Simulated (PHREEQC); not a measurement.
PHREEQC input (ion-association model, wateq4f.dat):

```
SOLUTION 1
  temp 70
  units mg/kgw
  pH 2.83
  pe 12
  Na 21.6
  K 11.8
  Ca 11.8
  Mg 42.1
  Cl 9.1
  S(6) 401 as SO4
  Ba 2.75
  Al 4.61
  Zn 0.429
  Fe(3) 0.47
END
```

Output (species under 1e-10 mol/kgw left out):

```
Initial solution 1.

-----------------------------Solution composition------------------------------

	Elements           Molality       Moles

	Al                1.709e-04   1.709e-04
	Ba                2.002e-05   2.002e-05
	Ca                2.944e-04   2.944e-04
	Cl                2.567e-04   2.567e-04
	Fe(3)             8.416e-06   8.416e-06
	K                 3.018e-04   3.018e-04
	Mg                1.732e-03   1.732e-03
	Na                9.395e-04   9.395e-04
	S(6)              4.174e-03   4.174e-03
	Zn                6.563e-06   6.563e-06

----------------------------Description of solution----------------------------

                                       pH  =   2.830
                                       pe  =  12.000
                        Activity of water  =   1.000
                 Ionic strength (mol/kgw)  =   9.665e-03
                       Mass of water (kg)  =   1.000e+00
                 Total alkalinity (eq/kg)  =  -2.427e-03
                       Temperature (°C)  =  70.00
                  Electrical balance (eq)  =  -3.109e-04
 Percent error, 100*(Cat-|An|)/(Cat+|An|)  =  -2.67
                               Iterations  =   7
                                  Total H  = 1.110149e+02
                                  Total O  = 5.552292e+01

----------------------------Distribution of species----------------------------

                                               Log       Log       Log    mole V
   Species          Molality    Activity  Molality  Activity     Gamma  cm³/mol

   H+              1.630e-03   1.479e-03    -2.788    -2.830    -0.042      0.00
   OH-             1.167e-10   1.042e-10    -9.933    -9.982    -0.049     (0)
   H2O             5.551e+01   9.999e-01     1.744    -0.000     0.000     18.43
Al            1.709e-04
   AlSO4+          1.279e-04   1.146e-04    -3.893    -3.941    -0.048     (0)
   Al+3            3.299e-05   1.373e-05    -4.482    -4.862    -0.381     (0)
   Al(SO4)2-       7.707e-06   6.904e-06    -5.113    -5.161    -0.048     (0)
   AlOH+2          2.062e-06   1.343e-06    -5.686    -5.872    -0.186     (0)
   Al(OH)2+        1.624e-07   1.459e-07    -6.789    -6.836    -0.047     (0)
   AlHSO4+2        4.368e-08   2.799e-08    -7.360    -7.553    -0.193     (0)
   Al(OH)3         1.657e-10   1.661e-10    -9.781    -9.780     0.001     (0)
Ba            2.002e-05
   Ba+2            1.322e-05   8.566e-06    -4.879    -5.067    -0.188     (0)
   BaSO4           6.808e-06   6.823e-06    -5.167    -5.166     0.001     (0)
Ca            2.944e-04
   Ca+2            2.260e-04   1.470e-04    -3.646    -3.833    -0.187     (0)
   CaSO4           6.702e-05   6.717e-05    -4.174    -4.173     0.001     (0)
   CaHSO4+         1.396e-06   1.249e-06    -5.855    -5.903    -0.048     (0)
Cl            2.567e-04
   Cl-             2.567e-04   2.293e-04    -3.591    -3.640    -0.049     (0)
   ZnCl+           1.246e-08   1.114e-08    -7.905    -7.953    -0.048     (0)
   FeCl+2          1.871e-09   1.212e-09    -8.728    -8.916    -0.188     (0)
Fe(3)         8.416e-06
   FeOH+2          3.412e-06   2.211e-06    -5.467    -5.655    -0.188     (0)
   Fe(OH)2+        2.427e-06   2.181e-06    -5.615    -5.661    -0.047     (0)
   FeSO4+          2.340e-06   2.099e-06    -5.631    -5.678    -0.047     (0)
   Fe+3            1.218e-07   5.070e-08    -6.914    -7.295    -0.381     (0)
   Fe(SO4)2-       9.505e-08   8.504e-08    -7.022    -7.070    -0.048     (0)
   FeHSO4+2        1.689e-08   1.082e-08    -7.772    -7.966    -0.193     (0)
   FeCl+2          1.871e-09   1.212e-09    -8.728    -8.916    -0.188     (0)
   Fe(OH)3         1.042e-09   1.044e-09    -8.982    -8.981     0.001     (0)
   Fe2(OH)2+4      1.552e-10   2.616e-11    -9.809   -10.582    -0.773     (0)
K             3.018e-04
   K+              2.953e-04   2.638e-04    -3.530    -3.579    -0.049     (0)
   KSO4-           6.486e-06   5.827e-06    -5.188    -5.235    -0.047     (0)
Mg            1.732e-03
   Mg+2            1.039e-03   6.806e-04    -2.983    -3.167    -0.184     (0)
   MgSO4           6.926e-04   6.941e-04    -3.160    -3.159     0.001     (0)
Na            9.395e-04
   Na+             9.301e-04   8.333e-04    -3.031    -3.079    -0.048     (0)
   NaSO4-          9.467e-06   8.504e-06    -5.024    -5.070    -0.047     (0)
S(6)          4.174e-03
   SO4-2           2.454e-03   1.589e-03    -2.610    -2.799    -0.189     (0)
   HSO4-           7.887e-04   7.066e-04    -3.103    -3.151    -0.048     (0)
   MgSO4           6.926e-04   6.941e-04    -3.160    -3.159     0.001     (0)
   AlSO4+          1.279e-04   1.146e-04    -3.893    -3.941    -0.048     (0)
   CaSO4           6.702e-05   6.717e-05    -4.174    -4.173     0.001     (0)
   NaSO4-          9.467e-06   8.504e-06    -5.024    -5.070    -0.047     (0)
   Al(SO4)2-       7.707e-06   6.904e-06    -5.113    -5.161    -0.048     (0)
   BaSO4           6.808e-06   6.823e-06    -5.167    -5.166     0.001     (0)
   KSO4-           6.486e-06   5.827e-06    -5.188    -5.235    -0.047     (0)
   FeSO4+          2.340e-06   2.099e-06    -5.631    -5.678    -0.047     (0)
   ZnSO4           1.617e-06   1.621e-06    -5.791    -5.790     0.001     (0)
   CaHSO4+         1.396e-06   1.249e-06    -5.855    -5.903    -0.048     (0)
   Fe(SO4)2-       9.505e-08   8.504e-08    -7.022    -7.070    -0.048     (0)
   AlHSO4+2        4.368e-08   2.799e-08    -7.360    -7.553    -0.193     (0)
   Zn(SO4)2-2      2.419e-08   1.550e-08    -7.616    -7.810    -0.193     (0)
   FeHSO4+2        1.689e-08   1.082e-08    -7.772    -7.966    -0.193     (0)
Zn            6.563e-06
   Zn+2            4.909e-06   3.220e-06    -5.309    -5.492    -0.183     (0)
   ZnSO4           1.617e-06   1.621e-06    -5.791    -5.790     0.001     (0)
   Zn(SO4)2-2      2.419e-08   1.550e-08    -7.616    -7.810    -0.193     (0)
   ZnCl+           1.246e-08   1.114e-08    -7.905    -7.953    -0.048     (0)

------------------------------Saturation indices-------------------------------

  Phase               SI** log IAP   log K(343 K,   1 atm)

  Al(OH)3(a)       -4.63      3.63    8.25  Al(OH)3
  AlumK            -9.56    -14.04   -4.48  KAl(SO4)2:12H2O
  Alunite          -0.55     -6.78   -6.23  KAl3(SO4)2(OH)6
  Barite            1.69     -7.87   -9.56  BaSO4
  Basaluminite    -16.65      6.05   22.70  Al4(OH)10SO4
  Bianchite        -6.51     -8.29   -1.78  ZnSO4:6H2O
  Boehmite         -2.25      3.63    5.88  AlOOH
  Brucite         -11.74      2.49   14.24  Mg(OH)2
  Diaspore         -0.88      3.63    4.51  AlOOH
  Epsomite         -4.10     -5.97   -1.87  MgSO4:7H2O
  Fe(OH)2.7Cl.3     2.29     -0.75   -3.04  Fe(OH)2.7Cl0.3
  Fe(OH)3(a)       -3.70      1.19    4.89  Fe(OH)3
  Gibbsite         -2.29      3.63    5.92  Al(OH)3
  Goethite          3.59      1.19   -2.39  FeOOH
  Goslarite        -6.65     -8.29   -1.64  ZnSO4:7H2O
  Gypsum           -1.94     -6.63   -4.69  CaSO4:2H2O
  H2(g)           -29.66    -32.98   -3.32  H2
  H2O(g)           -0.50     -0.00    0.50  H2O
  Halite           -8.39     -6.72    1.67  NaCl
  Hematite          9.36      2.39   -6.97  Fe2O3
  Jarosite(ss)     -4.09    -13.92   -9.83  (K0.77Na0.03H0.2)Fe3(SO4)2(OH)6
  Jarosite-K       -1.86    -14.08  -12.22  KFe3(SO4)2(OH)6
  Jarosite-Na      -4.82    -13.58   -8.76  NaFe3(SO4)2(OH)6
  JarositeH        -2.64    -13.33  -10.69  (H3O)Fe3(SO4)2(OH)6
  Jurbanite        -1.60     -4.83   -3.23  AlOHSO4
  Maghemite        -4.00      2.39    6.39  Fe2O3
  Mirabilite       -9.67     -8.96    0.71  Na2SO4:10H2O
  O2(g)           -10.71    -13.80   -3.09  O2
  Portlandite     -17.99      1.83   19.82  Ca(OH)2
  Thenardite       -8.72     -8.96   -0.23  Na2SO4
  Zincite(c)       -8.87      0.17    9.04  ZnO
  Zincosite        -9.46     -8.29    1.16  ZnSO4
  Zn(OH)2-a       -12.28      0.17   12.45  Zn(OH)2
  Zn(OH)2-b       -11.58      0.17   11.75  Zn(OH)2
  Zn(OH)2-c       -12.03      0.17   12.20  Zn(OH)2
  Zn(OH)2-e       -11.33      0.17   11.50  Zn(OH)2
  Zn(OH)2-g       -11.54      0.17   11.71  Zn(OH)2
  Zn2(OH)2SO4     -15.62     -8.12    7.50  Zn2(OH)2SO4
  Zn2(OH)3Cl      -21.33     -6.13   15.20  Zn2(OH)3Cl
  Zn3O(SO4)2      -29.47    -16.41   13.06  ZnO:2ZnSO4
  Zn4(OH)6SO4     -36.19     -7.79   28.40  Zn4(OH)6SO4
  Zn5(OH)8Cl2     -50.60    -12.10   38.50  Zn5(OH)8Cl2
  ZnCl2           -18.12    -12.77    5.35  ZnCl2
  ZnMetal         -51.71    -29.49   22.22  Zn
  ZnO(a)          -11.14      0.17   11.31  ZnO
  ZnSO4:H2O        -6.70     -8.29   -1.59  ZnSO4:H2O

**For a gas, SI = log10(fugacity). Fugacity = pressure * phi / 1 atm.
  For ideal gases, phi = 1.
```

Precipitation was switched off in this run. The solution is supersaturated, for example in Barite, Hematite (slow to form), so a real one may precipitate; this is no full list. At this temperature some constants are extrapolated from 25 °C, and those without enthalpy data are left unchanged. Rows of some solids may be left out of the saturation table. Solids whose constants lack an enthalpy keep their 25 °C log K in the table.
